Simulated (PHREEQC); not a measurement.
Part of a PHREEQC output (ion-association model, wateq4f.dat) (species under 1e-09 mol/kgw left out):

```
Initial solution 1.

-----------------------------Solution composition------------------------------

	Elements           Molality       Moles

	B                 1.600e-01   1.600e-01
	Cu(2)             8.000e-02   8.000e-02
	F                 6.400e-01   6.400e-01
	Na                5.200e-01   5.200e-01
	S(6)              2.600e-01   2.600e-01

----------------------------Description of solution----------------------------

                                       pH  =   2.895      Charge balance
                                       pe  =   4.000
                        Activity of water  =   0.984
                 Ionic strength (mol/kgw)  =   7.257e-01
                       Mass of water (kg)  =   1.000e+00
                 Total alkalinity (eq/kg)  =  -4.800e-01
                       Temperature (°C)  =  25.00
                  Electrical balance (eq)  =  -4.469e-11
 Percent error, 100*(Cat-|An|)/(Cat+|An|)  =  -0.00
                               Iterations  =   8
                                  Total H  = 1.110389e+02
                                  Total O  = 5.655944e+01

----------------------------Distribution of species----------------------------

                                               Log       Log       Log    mole V
   Species          Molality    Activity  Molality  Activity     Gamma  cm³/mol

   H+              1.692e-03   1.273e-03    -2.772    -2.895    -0.123      0.00
   H2O             5.551e+01   9.842e-01     1.744    -0.007     0.000     18.07
B             1.600e-01
   BF4-            1.500e-01   8.327e-02    -0.824    -1.080    -0.256     (0)
   BF3OH-          7.648e-03   4.245e-03    -2.116    -2.372    -0.256     (0)
   BF2(OH)2-       1.449e-03   8.041e-04    -2.839    -3.095    -0.256     (0)
   H3BO3           8.900e-04   1.052e-03    -3.051    -2.978     0.073     (0)
   BF(OH)3-        2.808e-06   1.558e-06    -5.552    -5.807    -0.256     (0)
Cu(2)         8.000e-02
   CuSO4           4.022e-02   4.754e-02    -1.396    -1.323     0.073     (0)
   Cu+2            3.899e-02   8.755e-03    -1.409    -2.058    -0.649     (0)
   CuF+            7.880e-04   5.929e-04    -3.103    -3.227    -0.124     (0)
   CuOH+           1.085e-07   6.766e-08    -6.965    -7.170    -0.205     (0)
   Cu2(OH)2+2      6.253e-09   2.003e-09    -8.204    -8.698    -0.494     (0)
F             6.400e-01
   BF4-            1.500e-01   8.327e-02    -0.824    -1.080    -0.256     (0)
   BF3OH-          7.648e-03   4.245e-03    -2.116    -2.372    -0.256     (0)
   F-              6.169e-03   3.721e-03    -2.210    -2.429    -0.219     (0)
   HF              6.013e-03   7.107e-03    -2.221    -2.148     0.073     (0)
   BF2(OH)2-       1.449e-03   8.041e-04    -2.839    -3.095    -0.256     (0)
   CuF+            7.880e-04   5.929e-04    -3.103    -3.227    -0.124     (0)
   NaF             5.835e-04   6.896e-04    -3.234    -3.161     0.073     (0)
   HF2-            1.682e-04   1.015e-04    -3.774    -3.994    -0.219     (0)
   H2F2            1.114e-04   1.316e-04    -3.953    -3.881     0.073     (0)
   BF(OH)3-        2.808e-06   1.558e-06    -5.552    -5.807    -0.256     (0)
Na            5.200e-01
   Na+             4.555e-01   3.220e-01    -0.342    -0.492    -0.151     (0)
   NaSO4-          6.393e-02   4.292e-02    -1.194    -1.367    -0.173     (0)
   NaF             5.835e-04   6.896e-04    -3.234    -3.161     0.073     (0)
S(6)          2.600e-01
   SO4-2           1.507e-01   2.659e-02    -0.822    -1.575    -0.753     (0)
   NaSO4-          6.393e-02   4.292e-02    -1.194    -1.367    -0.173     (0)
   CuSO4           4.022e-02   4.754e-02    -1.396    -1.323     0.073     (0)
   HSO4-           5.127e-03   3.292e-03    -2.290    -2.482    -0.192     (0)

------------------------------Saturation indices-------------------------------

  Phase               SI** log IAP   log K(298 K,   1 atm)

  Antlerite        -4.49      3.80    8.29  Cu3(OH)4SO4
  Brochantite      -7.82      7.52   15.34  Cu4(OH)6SO4
  Chalcanthite     -1.03     -3.67   -2.64  CuSO4:5H2O
  Cu(OH)2          -4.92      3.72    8.64  Cu(OH)2
  CuF2             -6.30     -6.92   -0.62  CuF2
  CuF2:2H2O        -2.38     -6.93   -4.55  CuF2:2H2O
  CuOCuSO4        -11.44      0.09   11.53  CuO:CuSO4
  CuSO4            -6.64     -3.63    3.01  CuSO4
  H2(g)           -13.79    -16.94   -3.15  H2
  H2O(g)           -1.52     -0.01    1.51  H2O
  Langite          -9.27      7.52   16.79  Cu4(OH)6SO4:H2O
  Mirabilite       -1.51     -2.63   -1.11  Na2SO4:10H2O
  O2(g)           -55.62    -58.51   -2.89  O2
  Tenorite         -3.89      3.73    7.62  CuO
  Thenardite       -2.38     -2.56   -0.18  Na2SO4

**For a gas, SI = log10(fugacity). Fugacity = pressure * phi / 1 atm.
  For ideal gases, phi = 1.
```

Problem. What share of the S does its main species hold, and what mean charge does dissolved S carry?

Solution. SO4-2 holds 58 % of the S; over all its species the charge per S is -1.42.

This is a speciation only: nothing precipitates in the calculation. The ionic strength is past about 0.7 mol/kgw, beyond the range of this activity model, so the values are rough. Complexes and solids missing from the database can't appear. Real BF4- forms and hydrolyses slowly; the run takes it at equilibrium. Rows of some solids may be left out of the saturation table. The pe isn't typed and stays at its default of 4, so the indices of metals, sulfur and redox gases mean little.
